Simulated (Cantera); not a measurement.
Cantera run:

```python
import numpy as np
import cantera as ct

gas_names = """
    AL ALCL ALCL2 ALCL3 ALO ALOCL ALO2 AL2 AL2CL6 AL2O AL2O2 CL CLO CL2 Mg MgCL MgCL2 MgO Mg2 O O2 O3
""".split()
cond_names = """
    AL(cr) AL(L) ALCL3(s) ALCL3(L) AL2O3(a) AL2O3(L) Mg(cr) Mg(L) MgAL2O4(s) MgAL2O4(L) MgCL2(s)
    MgCL2(L) MgO(s) MgO(L)
""".split()


# ... load() reads the species with a 1 bar reference pressure and builds the phases ...
atoms = {
    'Al2O3': {'AL': 2, 'O': 3},
    'MgCl2': {'Mg': 1, 'CL': 2},
    'O2': {'O': 2},
}
top_T = {}  # K; cautious upper limits of use, not melting points


# ... equilibrate(T, P, feed) seeds the gas with the atoms and calls Mixture.equilibrate('TP', solver="vcs", rtol=1e-11, max_steps=5000) ...
results = []
T = 2123.15  # K
P = 280000  # Pa
for m in [0.81, 1, 1.2, 1.5, 1.9, 2.3, 2.9, 3.6, 4.4, 5.5]:
    feed = {'Al2O3': 1, 'MgCl2': 0.58, 'O2': m}  # mol
    mix = equilibrate(T, P, feed)
    results.append((T, P, feed, dict(zip(mix.species_names, mix.species_moles))))

top = {s: max(r[3][s] / sum(r[3][g] for g in gas_names) for r in results) for s in gas_names}
cols = sorted((s for s in top if top[s] > 0.0001), key=lambda s: -top[s])[:9]
seen = [c for c in cond_names if any(r[3].get(c, 0) > 1e-12 for r in results)]
print("log10 of partial pressures in bar; condensed amounts in mol")
print(f"{'n(O2)':>10s}" + "".join(f"{s[:9]:>10s}" for s in cols + seen))
for T, P, feed, n in results:
    ng = sum(n[g] for g in gas_names)
    print(f"{feed['O2']:10.4g}" + "".join(f"{np.log10(max(n[s] / ng * P / 1e5, 1e-99)):10.3f}" for s in cols)
          + "".join(f"{n.get(c, 0):10.4g}" for c in seen))
```

Output:

```
log10 of partial pressures in bar; condensed amounts in mol
     n(O2)        O2        CL     MgCL2       CL2     ALCL3       CLO         O  AL2O3(a) MgAL2O4(s
      0.81     0.104    -0.148    -0.395    -0.418    -1.650    -1.956    -2.736    0.6127    0.3818
         1     0.157    -0.176    -0.478    -0.474    -1.775    -1.957    -2.709    0.6023     0.393
       1.2     0.197    -0.204    -0.553    -0.530    -1.888    -1.965    -2.689    0.5937    0.4022
       1.5     0.239    -0.242    -0.650    -0.606    -2.034    -1.982    -2.668    0.5836     0.413
       1.9     0.276    -0.287    -0.758    -0.695    -2.195    -2.008    -2.650    0.5731     0.424
       2.3     0.301    -0.326    -0.849    -0.773    -2.332    -2.035    -2.637    0.5648    0.4328
       2.9     0.327    -0.377    -0.964    -0.875    -2.504    -2.073    -2.624    0.5548    0.4432
       3.6     0.347    -0.428    -1.076    -0.977    -2.672    -2.113    -2.614    0.5455    0.4528
       4.4     0.363    -0.478    -1.183    -1.077    -2.834    -2.155    -2.606    0.5369    0.4617
       5.5     0.378    -0.536    -1.308    -1.194    -3.020    -2.207    -2.599    0.5274    0.4715
```

Cantera equilibrium calculation (NASA polynomials, part measured and part estimated; ideal gas, pure solids and liquids). Mutual solubility and eutectic melting of coexisting phases are not modelled. Condensed phases not in the tables: alloys, solid solutions and most ternary compounds.
